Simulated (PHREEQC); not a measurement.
Part of a PHREEQC output (ion-association model, wateq4f.dat) (species under 1e-09 mol/kgw left out):

```
Initial solution 1.

-----------------------------Solution composition------------------------------

	Elements           Molality       Moles

	B                 1.600e-02   1.600e-02
	Cd                8.600e-03   8.600e-03
	F                 6.400e-02   6.400e-02
	N(5)              1.720e-02   1.720e-02

----------------------------Description of solution----------------------------

                                       pH  =   1.893      Charge balance
                                       pe  =   4.000
                        Activity of water  =   0.999
                 Ionic strength (mol/kgw)  =   4.025e-02
                       Mass of water (kg)  =   1.000e+00
                 Total alkalinity (eq/kg)  =  -6.400e-02
                       Temperature (°C)  =  25.00
                  Electrical balance (eq)  =   1.251e-10
 Percent error, 100*(Cat-|An|)/(Cat+|An|)  =   0.00
                               Iterations  =   9
                                  Total H  = 1.110403e+02
                                  Total O  = 5.556374e+01

----------------------------Distribution of species----------------------------

                                               Log       Log       Log    mole V
   Species          Molality    Activity  Molality  Activity     Gamma  cm³/mol

   H+              1.483e-02   1.279e-02    -1.829    -1.893    -0.064      0.00
   H2O             5.551e+01   9.989e-01     1.744    -0.000     0.000     18.07
B             1.600e-02
   BF4-            1.350e-02   1.103e-02    -1.870    -1.958    -0.088     (0)
   H3BO3           1.637e-03   1.653e-03    -2.786    -2.782     0.004     (0)
   BF3OH-          7.201e-04   5.882e-04    -3.143    -3.230    -0.088     (0)
   BF2(OH)2-       1.427e-04   1.166e-04    -3.846    -3.933    -0.088     (0)
   BF(OH)3-        2.894e-07   2.364e-07    -6.538    -6.626    -0.088     (0)
Cd            8.600e-03
   Cd+2            8.407e-03   4.059e-03    -2.075    -2.392    -0.316     (0)
   CdNO3+          1.711e-04   1.426e-04    -3.767    -3.846    -0.079     (0)
   CdF+            2.203e-05   1.836e-05    -4.657    -4.736    -0.079     (0)
   CdF2            1.642e-08   1.657e-08    -7.785    -7.781     0.004     (0)
F             6.400e-02
   BF4-            1.350e-02   1.103e-02    -1.870    -1.958    -0.088     (0)
   HF              6.830e-03   6.894e-03    -2.166    -2.162     0.004     (0)
   BF3OH-          7.201e-04   5.882e-04    -3.143    -3.230    -0.088     (0)
   F-              4.352e-04   3.593e-04    -3.361    -3.444    -0.083     (0)
   BF2(OH)2-       1.427e-04   1.166e-04    -3.846    -3.933    -0.088     (0)
   H2F2            1.227e-04   1.239e-04    -3.911    -3.907     0.004     (0)
   CdF+            2.203e-05   1.836e-05    -4.657    -4.736    -0.079     (0)
   HF2-            1.151e-05   9.505e-06    -4.939    -5.022    -0.083     (0)
   BF(OH)3-        2.894e-07   2.364e-07    -6.538    -6.626    -0.088     (0)
   CdF2            1.642e-08   1.657e-08    -7.785    -7.781     0.004     (0)
N(5)          1.720e-02
   NO3-            1.703e-02   1.399e-02    -1.769    -1.854    -0.085     (0)
   CdNO3+          1.711e-04   1.426e-04    -3.767    -3.846    -0.079     (0)

------------------------------Saturation indices-------------------------------

  Phase               SI** log IAP   log K(298 K,   1 atm)

  Cd(BO2)2        -14.01     -4.17    9.84  Cd(BO2)2
  Cd(gamma)       -23.98    -10.39   13.59  Cd
  Cd(OH)2         -12.26      1.39   13.65  Cd(OH)2
  Cd(OH)2(a)      -12.34      1.39   13.73  Cd(OH)2
  CdF2             -6.30     -9.28   -2.98  CdF2
  CdMetal         -23.88    -10.39   13.49  Cd
  H2(g)           -11.79    -14.94   -3.15  H2
  H2O(g)           -1.51     -0.00    1.51  H2O
  Monteponite     -12.38      1.39   13.77  CdO
  O2(g)           -59.62    -62.51   -2.89  O2

**For a gas, SI = log10(fugacity). Fugacity = pressure * phi / 1 atm.
  For ideal gases, phi = 1.
```

Question: What share of the B does its main species hold, and what mean charge does dissolved B carry?

Answer: BF4- holds 84 % of the B; over all its species the charge per B is -0.90.

This is a speciation only: nothing precipitates in the calculation. Complexes and solids missing from the database can't appear. Real BF4- forms and hydrolyses slowly; the run takes it at equilibrium. Rows of some solids may be left out of the saturation table. The pe isn't typed and stays at its default of 4, so the indices of metals, sulfur and redox gases mean little.
